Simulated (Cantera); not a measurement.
What does this Cantera script print?

```python
import numpy as np
import cantera as ct

gas_names = [...]  # 87 gases of nasa_gas.yaml made of C, H, Si
cond_names = """
    C(gr) C6H6(L) C7H8(L) C8H18(L),n-octa Si(cr) Si(L) SiC(b)
""".split()


# ... load() reads the species with a 1 bar reference pressure and builds the phases ...
atoms = {
    'SiH4': {'Si': 1, 'H': 4},
    'C3H8': {'C': 3, 'H': 8},
    'H2': {'H': 2},
}
top_T = {'C(gr)': 4500, 'SiC(b)': 3050}  # K; cautious upper limits of use, not melting points


# ... equilibrate(T, P, feed) seeds the gas with the atoms and calls Mixture.equilibrate('TP', solver="vcs", rtol=1e-11, max_steps=5000) ...
results = []
P = 3100  # Pa
for T in [1148, 1248, 1348, 1448, 1548, 1648, 1748, 1848, 1948, 2048, 2148, 2248, 2348]:
    for m in [130, 170, 210, 270, 340, 420, 540, 680, 860, 1100]:
        feed = {'SiH4': 1, 'C3H8': 0.14, 'H2': m}  # mol
        mix = equilibrate(T, P, feed)
        results.append((T, P, feed, dict(zip(mix.species_names, mix.species_moles))))

for T, P, feed, n in results:
    print(f"{T:7g} {feed['H2']:10.4g}  " + (" + ".join(c for c in cond_names if n.get(c, 0) > 1e-12) or "gas only"))
```

It prints:

```
   1148        130  Si(cr) + SiC(b)
   1148        170  Si(cr) + SiC(b)
   1148        210  Si(cr) + SiC(b)
   1148        270  Si(cr) + SiC(b)
   1148        340  Si(cr) + SiC(b)
   1148        420  Si(cr) + SiC(b)
   1148        540  Si(cr) + SiC(b)
   1148        680  Si(cr) + SiC(b)
   1148        860  Si(cr) + SiC(b)
   1148       1100  Si(cr) + SiC(b)
   1248        130  Si(cr) + SiC(b)
   1248        170  Si(cr) + SiC(b)
   1248        210  Si(cr) + SiC(b)
   1248        270  Si(cr) + SiC(b)
   1248        340  Si(cr) + SiC(b)
   1248        420  Si(cr) + SiC(b)
   1248        540  Si(cr) + SiC(b)
   1248        680  Si(cr) + SiC(b)
   1248        860  Si(cr) + SiC(b)
   1248       1100  Si(cr) + SiC(b)
   1348        130  Si(cr) + SiC(b)
   1348        170  Si(cr) + SiC(b)
   1348        210  Si(cr) + SiC(b)
   1348        270  Si(cr) + SiC(b)
   1348        340  Si(cr) + SiC(b)
   1348        420  Si(cr) + SiC(b)
   1348        540  Si(cr) + SiC(b)
   1348        680  Si(cr) + SiC(b)
   1348        860  Si(cr) + SiC(b)
   1348       1100  Si(cr) + SiC(b)
   1448        130  Si(cr) + SiC(b)
   1448        170  Si(cr) + SiC(b)
   1448        210  Si(cr) + SiC(b)
   1448        270  Si(cr) + SiC(b)
   1448        340  Si(cr) + SiC(b)
   1448        420  Si(cr) + SiC(b)
   1448        540  Si(cr) + SiC(b)
   1448        680  Si(cr) + SiC(b)
   1448        860  Si(cr) + SiC(b)
   1448       1100  Si(cr) + SiC(b)
   1548        130  Si(cr) + SiC(b)
   1548        170  Si(cr) + SiC(b)
   1548        210  Si(cr) + SiC(b)
   1548        270  Si(cr) + SiC(b)
   1548        340  Si(cr) + SiC(b)
   1548        420  Si(cr) + SiC(b)
   1548        540  Si(cr) + SiC(b)
   1548        680  Si(cr) + SiC(b)
   1548        860  Si(cr) + SiC(b)
   1548       1100  Si(cr) + SiC(b)
   1648        130  Si(cr) + SiC(b)
   1648        170  Si(cr) + SiC(b)
   1648        210  Si(cr) + SiC(b)
   1648        270  Si(cr) + SiC(b)
   1648        340  Si(cr) + SiC(b)
   1648        420  Si(cr) + SiC(b)
   1648        540  Si(cr) + SiC(b)
   1648        680  Si(cr) + SiC(b)
   1648        860  Si(cr) + SiC(b)
   1648       1100  Si(cr) + SiC(b)
   1748        130  Si(L) + SiC(b)
   1748        170  Si(L) + SiC(b)
   1748        210  Si(L) + SiC(b)
   1748        270  Si(L) + SiC(b)
   1748        340  Si(L) + SiC(b)
   1748        420  Si(L) + SiC(b)
   1748        540  Si(L) + SiC(b)
   1748        680  Si(L) + SiC(b)
   1748        860  Si(L) + SiC(b)
   1748       1100  Si(L) + SiC(b)
   1848        130  Si(L) + SiC(b)
   1848        170  Si(L) + SiC(b)
   1848        210  Si(L) + SiC(b)
   1848        270  Si(L) + SiC(b)
   1848        340  Si(L) + SiC(b)
   1848        420  Si(L) + SiC(b)
   1848        540  Si(L) + SiC(b)
   1848        680  Si(L) + SiC(b)
   1848        860  Si(L) + SiC(b)
   1848       1100  Si(L) + SiC(b)
   1948        130  Si(L) + SiC(b)
   1948        170  Si(L) + SiC(b)
   1948        210  Si(L) + SiC(b)
   1948        270  Si(L) + SiC(b)
   1948        340  Si(L) + SiC(b)
   1948        420  Si(L) + SiC(b)
   1948        540  Si(L) + SiC(b)
   1948        680  SiC(b)
   1948        860  SiC(b)
   1948       1100  SiC(b)
   2048        130  Si(L) + SiC(b)
   2048        170  Si(L) + SiC(b)
   2048        210  SiC(b)
   2048        270  SiC(b)
   2048        340  SiC(b)
   2048        420  SiC(b)
   2048        540  SiC(b)
   2048        680  SiC(b)
   2048        860  SiC(b)
   2048       1100  SiC(b)
   2148        130  SiC(b)
   2148        170  SiC(b)
   2148        210  SiC(b)
   2148        270  SiC(b)
   2148        340  SiC(b)
   2148        420  SiC(b)
   2148        540  gas only
   2148        680  gas only
   2148        860  gas only
   2148       1100  gas only
   2248        130  SiC(b)
   2248        170  SiC(b)
   2248        210  gas only
   2248        270  gas only
   2248        340  gas only
   2248        420  gas only
   2248        540  gas only
   2248        680  gas only
   2248        860  gas only
   2248       1100  gas only
   2348        130  gas only
   2348        170  gas only
   2348        210  gas only
   2348        270  gas only
   2348        340  gas only
   2348        420  gas only
   2348        540  gas only
   2348        680  gas only
   2348        860  gas only
   2348       1100  gas only
```

Equilibrium computed with Cantera from the NASA thermochemical tables; the gas is ideal and each condensed phase is pure. Mutual solubility and eutectic melting of coexisting phases are not modelled.
